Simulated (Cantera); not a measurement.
An adiabatic, constant-volume homogeneous reactor starts with CH₄ : H₂ : O₂ : N₂ : H₂O = 1 : 0.36 : 1.98 : 7.45 : 0.23 (molar parts), equivalence ratio 1.1, at 1700 K and 0.987 atm. Integrator tolerance rtol = 1e-08.

Model: GRI-Mech 3.0 (53 species, 325 reactions), integrated in Cantera.

```json
[
 {"quantity": "time of steepest temperature rise", "before": "0.102 ms", "after": "62.2 µs"},
 {"quantity": "temperature at 0.100 s", "before": "2954 K", "after": "2976 K"},
 {"quantity": "equilibrium temperature", "before": "2954 K", "after": "2976 K"},
 {"quantity": "x(CH₄) at 0.100 s", "before": "<1e-12 (gas-phase equilibrium <1e-12)", "after": "<1e-12 (gas-phase equilibrium <1e-12)"},
 {"quantity": "x(H₂) at 0.100 s", "before": "0.0366 (gas-phase equilibrium 0.0366)", "after": "0.0382 (gas-phase equilibrium 0.0382)"},
 {"quantity": "x(O₂) at 0.100 s", "before": "0.0158 (gas-phase equilibrium 0.0158)", "after": "0.0166 (gas-phase equilibrium 0.0166)"},
 {"quantity": "x(HCO) at 0.100 s", "before": "1.53e-7 (gas-phase equilibrium 1.53e-7)", "after": "1.64e-7 (gas-phase equilibrium 1.64e-7)"},
 {"quantity": "x(H₂O₂) at 0.100 s", "before": "4.45e-7 (gas-phase equilibrium 4.45e-7)", "after": "4.49e-7 (gas-phase equilibrium 4.49e-7)"},
 {"quantity": "x(CH₂O) at 0.100 s", "before": "1.45e-9 (gas-phase equilibrium 1.45e-9)", "after": "1.49e-9 (gas-phase equilibrium 1.49e-9)"},
 {"quantity": "x(H) at 0.100 s", "before": "0.0194 (gas-phase equilibrium 0.0194)", "after": "0.0218 (gas-phase equilibrium 0.0218)"}
]
```

Question: Name the change that produced these shifts.
A. pressure from 0.987 atm to 0.336 atm
B. O2 1.98 to 1.2 parts
C. initial temperature 1700 to 1798 K
D. pressure from 0.987 atm to 0.296 atm

Answer: C, initial temperature 1700 to 1798 K
